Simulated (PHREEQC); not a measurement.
PHREEQC input (ion-association model, wateq4f.dat):

```
SOLUTION_MASTER_SPECIES
  Tma  Tma+  0  Tma  74.145  # tetramethylammonium, taken as a free cation
SOLUTION_SPECIES
  Tma+ = Tma+
    -log_k 0
    -gamma 4.0 0
SOLUTION 1
  temp 20
  units mol/kgw
  pH 7 charge
  F 0.291
  Tma 0.011
  Si 0.0017
END
```

Output (species under 1e-08 mol/kgw left out):

```
Initial solution 1.

-----------------------------Solution composition------------------------------

	Elements           Molality       Moles

	F                 2.910e-01   2.910e-01
	Si                1.700e-03   1.700e-03
	Tma               1.100e-02   1.100e-02

----------------------------Description of solution----------------------------

                                       pH  =   2.018      Charge balance
                                       pe  =   4.000
                        Activity of water  =   0.996
                 Ionic strength (mol/kgw)  =   2.355e-02
                       Mass of water (kg)  =   1.000e+00
                 Total alkalinity (eq/kg)  =  -2.800e-01
                       Temperature (°C)  =  20.00
                  Electrical balance (eq)  =  -2.937e-11
 Percent error, 100*(Cat-|An|)/(Cat+|An|)  =  -0.00
                               Iterations  =  11
                                  Total H  = 1.112856e+02
                                  Total O  = 5.550622e+01

----------------------------Distribution of species----------------------------

                                               Log       Log       Log    mole V
   Species          Molality    Activity  Molality  Activity     Gamma  cm³/mol

   H+              1.085e-02   9.598e-03    -1.964    -2.018    -0.053      0.00
   H2O             5.551e+01   9.959e-01     1.744    -0.002     0.000     18.05
F             2.910e-01
   HF              1.376e-01   1.383e-01    -0.861    -0.859     0.002     (0)
   H2F2            5.927e-02   5.959e-02    -1.227    -1.225     0.002     (0)
   F-              1.223e-02   1.051e-02    -1.913    -1.979    -0.066     (0)
   HF2-            6.225e-03   5.347e-03    -2.206    -2.272    -0.066     (0)
   SiF6-2          1.700e-03   9.602e-04    -2.770    -3.018    -0.248     (0)
Si            1.700e-03
   SiF6-2          1.700e-03   9.602e-04    -2.770    -3.018    -0.248     (0)
Tma           1.100e-02
   Tma+            1.100e-02   9.479e-03    -1.959    -2.023    -0.065     (0)

------------------------------Saturation indices-------------------------------

  Phase               SI** log IAP   log K(293 K,   1 atm)

  Chalcedony       -9.85    -13.46   -3.61  SiO2
  Cristobalite     -9.81    -13.46   -3.66  SiO2
  H2(g)           -12.04    -15.16   -3.13  H2
  H2O(g)           -1.64     -0.00    1.64  H2O
  O2(g)           -60.84    -63.70   -2.85  O2
  Quartz           -9.41    -13.46   -4.06  SiO2
  Silicagel       -10.39    -13.46   -3.07  SiO2
  SiO2(a)         -10.71    -13.46   -2.75  SiO2

**For a gas, SI = log10(fugacity). Fugacity = pressure * phi / 1 atm.
  For ideal gases, phi = 1.
```

This is a speciation only: nothing precipitates in the calculation. (CH3)4N+ isn't in the database: it is added as a free cation with an ion size of 4 Å. wateq4f.dat counts part of the HF as a dimer, H2F2, which phreeqc.dat doesn't know; its constant is uncertain. SiF6-2 is the database's only silicon fluoride. Rows of some solids may be left out of the saturation table. The pe isn't typed and stays at its default of 4, so the indices of metals, sulfur and redox gases mean little.
